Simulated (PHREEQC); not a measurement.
PHREEQC input (ion-association model, wateq4f.dat):

```
SOLUTION 1
  temp 75
  units mol/kgw
  pH 7 charge
  N(-3) 0.0039
  Si 0.013
  K 0.026
  C(4) 6.6e-05
  Na 0.000132
END
```

Output (species under 1e-10 mol/kgw left out):

```
Initial solution 1.

-----------------------------Solution composition------------------------------

	Elements           Molality       Moles

	C(4)              6.600e-05   6.600e-05
	K                 2.600e-02   2.600e-02
	N(-3)             3.900e-03   3.900e-03
	Na                1.320e-04   1.320e-04
	Si                1.300e-02   1.300e-02

----------------------------Description of solution----------------------------

                                       pH  =  10.731      Charge balance
                                       pe  =   4.000
                        Activity of water  =   0.999
                 Ionic strength (mol/kgw)  =   2.699e-02
                       Mass of water (kg)  =   1.000e+00
                 Total alkalinity (eq/kg)  =   3.003e-02
                       Total CO2 (mol/kg)  =   6.600e-05
                       Temperature (°C)  =  75.00
                  Electrical balance (eq)  =  -2.432e-15
 Percent error, 100*(Cat-|An|)/(Cat+|An|)  =  -0.00
                               Iterations  =   8
                                  Total H  = 1.110753e+02
                                  Total O  = 5.557098e+01

----------------------------Distribution of species----------------------------

                                               Log       Log       Log    mole V
   Species          Molality    Activity  Molality  Activity     Gamma  cm³/mol

   OH-             1.256e-02   1.051e-02    -1.901    -1.979    -0.078     (0)
   H2O             5.551e+01   9.991e-01     1.744    -0.000     0.000     18.48
C(4)          6.600e-05
   CO3-2           5.679e-05   2.943e-05    -4.246    -4.531    -0.286     (0)
   HCO3-           8.588e-06   7.286e-06    -5.066    -5.138    -0.071     (0)
   NaCO3-          6.204e-07   5.264e-07    -6.207    -6.279    -0.071     (0)
   NaHCO3          4.513e-10   4.541e-10    -9.346    -9.343     0.003     (0)
   CO2             2.823e-10   2.841e-10    -9.549    -9.547     0.003     (0)
K             2.600e-02
   K+              2.600e-02   2.176e-02    -1.585    -1.662    -0.077     (0)
N(-3)         3.900e-03
   NH3             3.893e-03   3.893e-03    -2.410    -2.410     0.000     (0)
   NH4+            7.470e-06   6.284e-06    -5.127    -5.202    -0.075     (0)
Na            1.320e-04
   Na+             1.314e-04   1.108e-04    -3.881    -3.955    -0.074     (0)
   NaCO3-          6.204e-07   5.264e-07    -6.207    -6.279    -0.071     (0)
   NaHCO3          4.513e-10   4.541e-10    -9.346    -9.343     0.003     (0)
Si            1.300e-02
   H3SiO4-         1.186e-02   9.958e-03    -1.926    -2.002    -0.076     (0)
   H2SiO4-2        7.964e-04   4.126e-04    -3.099    -3.384    -0.286     (0)
   H4SiO4          3.435e-04   3.456e-04    -3.464    -3.461     0.003     (0)

------------------------------Saturation indices-------------------------------

  Phase               SI** log IAP   log K(348 K,   1 atm)

  Chalcedony       -0.41     -3.46   -3.05  SiO2
  CO2(g)           -7.67     -9.55   -1.87  CO2
  Cristobalite     -0.45     -3.46   -3.01  SiO2
  H2(g)           -29.46    -32.80   -3.34  H2
  H2O(g)           -0.40     -0.00    0.40  H2O
  Nahcolite        -8.94     -9.09   -0.16  NaHCO3
  Natron          -12.79    -12.45    0.35  Na2CO3:10H2O
  NH3(g)           -3.32     -2.41    0.91  NH3
  O2(g)            -9.87    -12.97   -3.10  O2
  Quartz           -0.11     -3.46   -3.35  SiO2
  Silicagel        -0.91     -3.46   -2.55  SiO2
  SiO2(a)          -1.10     -3.46   -2.36  SiO2
  Thermonatrite   -12.27    -12.44   -0.17  Na2CO3:H2O
  Trona           -18.85    -21.54   -2.69  NaHCO3:Na2CO3:2H2O

**For a gas, SI = log10(fugacity). Fugacity = pressure * phi / 1 atm.
  For ideal gases, phi = 1.
```

This is a speciation only: nothing precipitates in the calculation. At this temperature some constants are extrapolated from 25 °C, and those without enthalpy data are left unchanged. Rows of some solids may be left out of the saturation table. The pe isn't typed and stays at its default of 4, so the indices of metals, sulfur and redox gases mean little. Solids whose constants lack an enthalpy keep their 25 °C log K in the table.
